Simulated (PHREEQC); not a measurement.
Part of a PHREEQC output (ion-association model, wateq4f.dat) (species under 1e-09 mol/kgw left out):

```
Initial solution 1.

-----------------------------Solution composition------------------------------

	Elements           Molality       Moles

	B                 1.940e-02   1.940e-02
	Cu(2)             9.700e-03   9.700e-03
	F                 7.760e-02   7.760e-02
	Na                7.200e-04   7.200e-04
	S(6)              3.600e-04   3.600e-04

----------------------------Description of solution----------------------------

                                       pH  =   2.867      Charge balance
                                       pe  =   4.000
                        Activity of water  =   0.999
                 Ionic strength (mol/kgw)  =   3.077e-02
                       Mass of water (kg)  =   1.000e+00
                 Total alkalinity (eq/kg)  =  -5.820e-02
                       Temperature (°C)  =  24.00
                  Electrical balance (eq)  =   2.377e-12
 Percent error, 100*(Cat-|An|)/(Cat+|An|)  =   0.00
                               Iterations  =   8
                                  Total H  = 1.110245e+02
                                  Total O  = 5.551367e+01

----------------------------Distribution of species----------------------------

                                               Log       Log       Log    mole V
   Species          Molality    Activity  Molality  Activity     Gamma  cm³/mol

   H+              1.555e-03   1.358e-03    -2.808    -2.867    -0.059      0.00
   H2O             5.551e+01   9.993e-01     1.744    -0.000     0.000     18.06
B             1.940e-02
   BF4-            1.635e-02   1.366e-02    -1.787    -1.865    -0.078     (0)
   BF3OH-          1.362e-03   1.138e-03    -2.866    -2.944    -0.078     (0)
   H3BO3           1.275e-03   1.284e-03    -2.895    -2.891     0.003     (0)
   BF2(OH)2-       4.142e-04   3.460e-04    -3.383    -3.461    -0.078     (0)
   BF(OH)3-        1.311e-06   1.096e-06    -5.882    -5.960    -0.078     (0)
Cu(2)         9.700e-03
   Cu+2            9.347e-03   5.072e-03    -2.029    -2.295    -0.266     (0)
   CuF+            2.334e-04   1.981e-04    -3.632    -3.703    -0.071     (0)
   CuSO4           1.195e-04   1.204e-04    -3.923    -3.920     0.003     (0)
   CuOH+           4.412e-08   3.733e-08    -7.355    -7.428    -0.073     (0)
   Cu2(OH)2+2      1.064e-09   5.519e-10    -8.973    -9.258    -0.285     (0)
F             7.760e-02
   BF4-            1.635e-02   1.366e-02    -1.787    -1.865    -0.078     (0)
   HF              4.302e-03   4.333e-03    -2.366    -2.363     0.003     (0)
   F-              2.571e-03   2.166e-03    -2.590    -2.664    -0.074     (0)
   BF3OH-          1.362e-03   1.138e-03    -2.866    -2.944    -0.078     (0)
   BF2(OH)2-       4.142e-04   3.460e-04    -3.383    -3.461    -0.078     (0)
   CuF+            2.334e-04   1.981e-04    -3.632    -3.703    -0.071     (0)
   H2F2            5.036e-05   5.072e-05    -4.298    -4.295     0.003     (0)
   HF2-            4.241e-05   3.573e-05    -4.373    -4.447    -0.074     (0)
   BF(OH)3-        1.311e-06   1.096e-06    -5.882    -5.960    -0.078     (0)
   NaF             7.568e-07   7.622e-07    -6.121    -6.118     0.003     (0)
Na            7.200e-04
   Na+             7.188e-04   6.114e-04    -3.143    -3.214    -0.070     (0)
   NaF             7.568e-07   7.622e-07    -6.121    -6.118     0.003     (0)
   NaSO4-          4.169e-07   3.563e-07    -6.380    -6.448    -0.068     (0)
S(6)          3.600e-04
   SO4-2           2.223e-04   1.170e-04    -3.653    -3.932    -0.279     (0)
   CuSO4           1.195e-04   1.204e-04    -3.923    -3.920     0.003     (0)
   HSO4-           1.780e-05   1.512e-05    -4.750    -4.821    -0.071     (0)
   NaSO4-          4.169e-07   3.563e-07    -6.380    -6.448    -0.068     (0)

------------------------------Saturation indices-------------------------------

  Phase               SI** log IAP   log K(297 K,   1 atm)

  Antlerite        -7.64      0.65    8.29  Cu3(OH)4SO4
  Brochantite     -11.25      4.09   15.34  Cu4(OH)6SO4
  Chalcanthite     -3.58     -6.23   -2.64  CuSO4:5H2O
  Cu(OH)2          -5.24      3.44    8.68  Cu(OH)2
  CuF2             -7.04     -7.62   -0.59  CuF2
  CuF2:2H2O        -3.08     -7.62   -4.54  CuF2:2H2O
  CuOCuSO4        -14.41     -2.79   11.62  CuO:CuSO4
  CuSO4            -9.28     -6.23    3.05  CuSO4
  H2(g)           -13.73    -16.88   -3.15  H2
  H2O(g)           -1.54     -0.00    1.54  H2O
  Langite         -12.80      4.09   16.89  Cu4(OH)6SO4:H2O
  Mirabilite       -9.20    -10.36   -1.16  Na2SO4:10H2O
  O2(g)           -56.06    -58.94   -2.89  O2
  Tenorite         -4.22      3.44    7.66  CuO
  Thenardite      -10.18    -10.36   -0.18  Na2SO4

**For a gas, SI = log10(fugacity). Fugacity = pressure * phi / 1 atm.
  For ideal gases, phi = 1.
```

Q: What share of the B does its main species hold, and what mean charge does dissolved B carry?

A: BF4- holds 84 % of the B; over all its species the charge per B is -0.93.

No solid was allowed to form. Real BF4- forms and hydrolyses slowly; the run takes it at equilibrium. Rows of some solids may be left out of the saturation table. The pe isn't typed and stays at its default of 4, so the indices of metals, sulfur and redox gases mean little.
